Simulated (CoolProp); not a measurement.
A single-stage vapour-compression cycle with the fluid: evaporating at 305.15 K (dew point), condensing at 326.15 K (bubble point), superheat 10 K, subcooling 5 K, compressor efficiency 0.9, no pressure losses. The same conditions are run with several fluids, on thermodynamics alone (safety and materials aside).

Values from CoolProp's reference Helmholtz-energy equation of state of each fluid (propylene: Lemmon 2013; R124: de Vries 1995; cyclopentane: Gedanitz 2015; R21: Platzer 1990; diethyl ether: Thol 2014; cis-2-butene: Lemmon 2005). The equations of Platzer and Polt are older, rougher fits.

| fluid | cooling COP | pressure ratio | discharge temperature (K) | refrigerating effect (kJ/kg) | volumetric capacity (kJ/m³) |
|---|---|---|---|---|---|
| propylene | 11.3 | 1.60 | 341.1 | 296 | 8060 |
| R124 | (withheld) | 1.77 | 335.2 | (withheld) | 3640 |
| cyclopentane | (withheld) | (withheld) | 339.3 | 384 | 581 |
| R21 | 12.4 | (withheld) | 346.8 | 215 | (withheld) |
| diethyl ether | 12.6 | (withheld) | (withheld) | 340 | 926 |
| cis-2-butene | 12.4 | 1.82 | 338.0 | 364 | 2230 |

Q: Fill in the missing entries.

A: 
- R124, cooling COP: 12.1
- R124, refrigerating effect (kJ/kg): 132
- cyclopentane, cooling COP: 12.7
- cyclopentane, pressure ratio: 2.07
- R21, pressure ratio: 1.88
- R21, volumetric capacity (kJ/m³): 2060
- diethyl ether, pressure ratio: 2.02
- diethyl ether, discharge temperature (K): 333.1
